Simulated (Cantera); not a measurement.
**Thermodynamics of nitride etching, feed Si₃N₄ + H₂O**

Charge: 1 mol Si₃N₄, a varied amount of H₂O, held at 10000 Pa.

Method: chemical equilibrium by Gibbs-energy minimisation in Cantera with the NASA 1993 tables (ideal gas, pure condensed phases). Candidate condensed phases: H₂O, Si, SiO₂, Si₂N₂O, Si₃N₄; 35 gas species. Mutual solubility and eutectic melting of coexisting phases are not modelled. The tables hold silica as quartz up to 1696 K and as liquid above; real silica turns to tridymite and cristobalite and melts near 1996 K. Kinetics and transport are ignored.

Problem. Map the stable condensed phases over T = 727, 827, 927, 1027, 1127, 1227, 1327, 1427, 1527, 1627, 1727, 1827 °C and n(H₂O) in mol = 0.62, 1, 1.7, 2.9, 4.9, 8.3, 14, 23.

Solution. 
```
T in °C \ n(H₂O) in mol
         0.62    1  1.7  2.9  4.9  8.3   14   23
   1827     A    A    A    A    B    B    B    B
   1727     C    C    C    D    B    B    B    B
   1627     E    E    D    F    B    B    B    B
   1527     G    G    F    F    F    B    B    B
   1427     G    G    F    F    F    B    B    B
   1327     G    G    F    F    F    B    B    B
   1227     G    G    F    F    F    B    B    B
   1127     G    G    F    F    F    B    B    B
   1027     G    G    F    F    F    B    B    B
    927     G    G    F    F    F    B    B    B
    827     G    G    F    F    F    B    B    B
    727     G    G    F    F    F    B    B    B
```
A: Si; B: SiO₂; C: Si + Si₂N₂O; D: Si₂N₂O; E: Si + Si₂N₂O + Si₃N₄; F: SiO₂ + Si₂N₂O; G: Si₂N₂O + Si₃N₄.
